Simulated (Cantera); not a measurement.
**Premixed flame**

A freely propagating, adiabatic, planar premixed flame of CH4 : O2 : N2 = 1 : 1.67 : 6.27 (molar parts), equivalence ratio 1.2, unburnt at 425 K and 405 Torr; mixture-averaged transport, grid criteria slope 0.08 and curve 0.16, no radiation.

Computed with Cantera and GRI-Mech 3.0 (53 species, 325 reactions). Burning velocities carry a grid error of a few per cent, more on coarse grids.

```json
[
 {"z (mm)": "-1.95", "T (K)": "425", "u (m/s)": "0.747", "x CH4": "0.112", "x O2": "0.187", "x H2": "0.00117", "x H2O2": "<1e-8", "x CH2CO": "<1e-8", "x CO": "1.51e-6"},
 {"z (mm)": "-1.30", "T (K)": "427", "u (m/s)": "0.752", "x CH4": "0.111", "x O2": "0.186", "x H2": "0.00403", "x H2O2": "1.04e-7", "x CH2CO": "<1e-8", "x CO": "2.93e-5"},
 {"z (mm)": "-0.975", "T (K)": "435", "u (m/s)": "0.769", "x CH4": "0.110", "x O2": "0.185", "x H2": "0.00790", "x H2O2": "6.23e-7", "x CH2CO": "4.80e-8", "x CO": "0.000182"},
 {"z (mm)": "-0.650", "T (K)": "511", "u (m/s)": "0.913", "x CH4": "0.105", "x O2": "0.179", "x H2": "0.0163", "x H2O2": "4.87e-6", "x CH2CO": "1.33e-6", "x CO": "0.00204"},
 {"z (mm)": "-0.325", "T (K)": "987", "u (m/s)": "1.80", "x CH4": "0.0721", "x O2": "0.140", "x H2": "0.0300", "x H2O2": "9.30e-6", "x CH2CO": "4.11e-5", "x CO": "0.0192"},
 {"z (mm)": "-0.162", "T (K)": "1419", "u (m/s)": "2.62", "x CH4": "0.0387", "x O2": "0.0959", "x H2": "0.0365", "x H2O2": "4.96e-6", "x CH2CO": "0.000136", "x CO": "0.0407"},
 {"z (mm)": "0", "T (K)": "1791", "u (m/s)": "3.34", "x CH4": "0.00974", "x O2": "0.0477", "x H2": "0.0382", "x H2O2": "1.02e-6", "x CH2CO": "0.000136", "x CO": "0.0621"},
 {"z (mm)": "0.162", "T (K)": "1950", "u (m/s)": "3.64", "x CH4": "0.000936", "x O2": "0.0199", "x H2": "0.0336", "x H2O2": "2.04e-7", "x CH2CO": "2.53e-5", "x CO": "0.0655"},
 {"z (mm)": "0.325", "T (K)": "1988", "u (m/s)": "3.70", "x CH4": "4.89e-5", "x O2": "0.00991", "x H2": "0.0303", "x H2O2": "1.13e-7", "x CH2CO": "1.48e-6", "x CO": "0.0593"},
 {"z (mm)": "0.650", "T (K)": "2014", "u (m/s)": "3.73", "x CH4": "1.61e-7", "x O2": "0.00562", "x H2": "0.0297", "x H2O2": "9.76e-8", "x CH2CO": "<1e-8", "x CO": "0.0515"},
 {"z (mm)": "1.30", "T (K)": "2043", "u (m/s)": "3.78", "x CH4": "<1e-8", "x O2": "0.00435", "x H2": "0.0300", "x H2O2": "8.18e-8", "x CH2CO": "<1e-8", "x CO": "0.0482"},
 {"z (mm)": "2.60", "T (K)": "2081", "u (m/s)": "3.84", "x CH4": "<1e-8", "x O2": "0.00336", "x H2": "0.0294", "x H2O2": "6.43e-8", "x CH2CO": "<1e-8", "x CO": "0.0475"},
 {"z (mm)": "5.20", "T (K)": "2126", "u (m/s)": "3.91", "x CH4": "<1e-8", "x O2": "0.00222", "x H2": "0.0284", "x H2O2": "4.58e-8", "x CH2CO": "<1e-8", "x CO": "0.0470"}
]
```
x: mole fraction of selected species; z is measured from the peak of heat release.

```json
{
  "laminar_burning_velocity": "74.6 cm/s",
  "thermal_thickness": "0.650 mm",
  "peak x(H2)": "0.0385",
  "peak x(H2O2)": "9.48e-6",
  "peak x(CH2CO)": "0.000167",
  "peak x(CO)": "0.0664"
}
```
